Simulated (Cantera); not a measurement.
A closed system holds: 1 mol Ti(NMe2)4, 1.2 mol C3H8, a varied amount of CH4, at 1100 °C and 10.0 mbar.

Cantera equilibrium calculation (NASA polynomials, part measured and part estimated; ideal gas, pure solids and liquids). Candidate condensed phases: C, C6H6, C7H8, C8H18, Ti, TiC, TiN; 93 gas species. The feed counts by its element totals alone. TiC: taken at fixed stoichiometry. Kinetics and transport are ignored.

**Question.** At 2 mol CH4, list the 4 most abundant gas species with their mole fractions, and the condensed phases.

**Answer.** H2 0.912, N2 0.0877, HCN 0.000112, CH4 4.19e-5. Condensed: C(graphite) + TiC(s).
